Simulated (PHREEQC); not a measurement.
Consider water at 80 °C with 0.018 mol CaCl2, 0.0001 mol Na2HPO4 and 0.00061 mol NaCl per kg of water. Closed to the air; pH follows from the charge balance.

Equilibrium calculation in PHREEQC: ion-association model, phreeqc.dat.

```csv
quantity,before,after
pH,7.14,10.85
CaOH+ (mol/kgw),2.19e-8,0.000101
SI of Halite (NaCl),-6.33,-6.36
```

Problem. What was changed between the two runs?
(A) Na2HPO4 from 0.0001 to 9e-05 mol/kgw
(B) 0.024 mol/kgw TMAH added
(C) Na2HPO4 from 0.0001 to 0.0002 mol/kgw
(D) diluted 2-fold with water
(E) temperature from 80 to 90 °C

Solution. B, 0.024 mol/kgw TMAH added

This is a speciation only: nothing precipitates in the calculation. Some of these states are supersaturated (in Hydroxyapatite, for instance). (CH3)4N+ isn't in the database: it is added as a free cation with an ion size of 4 Å. Away from 25 °C the constants follow the database's enthalpies or fits; those with neither stay at their 25 °C values.
